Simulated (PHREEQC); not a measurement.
PHREEQC input (ion-association model, wateq4f.dat):

```
SOLUTION_SPECIES
  PO4-3 + 3H+ = H3PO4  # constants of phreeqc.dat
    -log_k 21.721
    -delta_h -10.1 kJ
SOLUTION 1
  temp 25
  units mmol/kgw
  pH 7 charge
  F 54.85
  N(-3) 15.05
  Si 7.2
  P 28
END
```

Output (species under 1e-08 mol/kgw left out):

```
Initial solution 1.

-----------------------------Solution composition------------------------------

	Elements           Molality       Moles

	F                 5.485e-02   5.485e-02
	N(-3)             1.505e-02   1.505e-02
	P                 2.800e-02   2.800e-02
	Si                7.200e-03   7.200e-03

----------------------------Description of solution----------------------------

                                       pH  =   1.974      Charge balance
                                       pe  =   4.000
                        Activity of water  =   0.999
                 Ionic strength (mol/kgw)  =   3.448e-02
                       Mass of water (kg)  =   1.000e+00
                 Total alkalinity (eq/kg)  =  -6.780e-02
                       Temperature (°C)  =  25.00
                  Electrical balance (eq)  =  -1.696e-14
 Percent error, 100*(Cat-|An|)/(Cat+|An|)  =  -0.00
                               Iterations  =  11
                                  Total H  = 1.111677e+02
                                  Total O  = 5.561823e+01

----------------------------Distribution of species----------------------------

                                               Log       Log       Log    mole V
   Species          Molality    Activity  Molality  Activity     Gamma  cm³/mol

   H+              1.224e-02   1.063e-02    -1.912    -1.974    -0.061      0.00
   H2O             5.551e+01   9.987e-01     1.744    -0.001     0.000     18.07
F             5.485e-02
   HF              1.027e-02   1.035e-02    -1.988    -1.985     0.003     (0)
   SiF6-2          7.197e-03   3.689e-03    -2.143    -2.433    -0.290     (0)
   F-              7.774e-04   6.495e-04    -3.109    -3.187    -0.078     (0)
   H2F2            2.771e-04   2.793e-04    -3.557    -3.554     0.003     (0)
   HF2-            3.088e-05   2.580e-05    -4.510    -4.588    -0.078     (0)
N(-3)         1.505e-02
   NH4+            1.505e-02   1.267e-02    -1.822    -1.897    -0.075     (0)
P             2.800e-02
   H3PO4           1.592e-02   1.605e-02    -1.798    -1.795     0.003     (0)
   H2PO4-          1.208e-02   1.025e-02    -1.918    -1.989    -0.071     (0)
   HPO4-2          1.169e-07   5.990e-08    -6.932    -7.223    -0.290     (0)
Si            7.200e-03
   SiF6-2          7.197e-03   3.689e-03    -2.143    -2.433    -0.290     (0)
   H4SiO4          2.510e-06   2.530e-06    -5.600    -5.597     0.003     (0)

------------------------------Saturation indices-------------------------------

  Phase               SI** log IAP   log K(298 K,   1 atm)

  Chalcedony       -2.04     -5.60   -3.55  SiO2
  Cristobalite     -2.01     -5.60   -3.59  SiO2
  H2(g)           -11.95    -15.10   -3.15  H2
  H2O(g)           -1.51     -0.00    1.51  H2O
  NH3(g)          -10.94     -9.17    1.77  NH3
  O2(g)           -59.29    -62.19   -2.89  O2
  Quartz           -1.62     -5.60   -3.98  SiO2
  Silicagel        -2.58     -5.60   -3.02  SiO2
  SiO2(a)          -2.88     -5.60   -2.71  SiO2

**For a gas, SI = log10(fugacity). Fugacity = pressure * phi / 1 atm.
  For ideal gases, phi = 1.
```

Precipitation was switched off in this run. H3PO4, which wateq4f.dat lacks, is added to it with the constant of phreeqc.dat. SiF6-2 is the database's only silicon fluoride. Rows of some solids may be left out of the saturation table. The pe isn't typed and stays at its default of 4, so the indices of metals, sulfur and redox gases mean little.
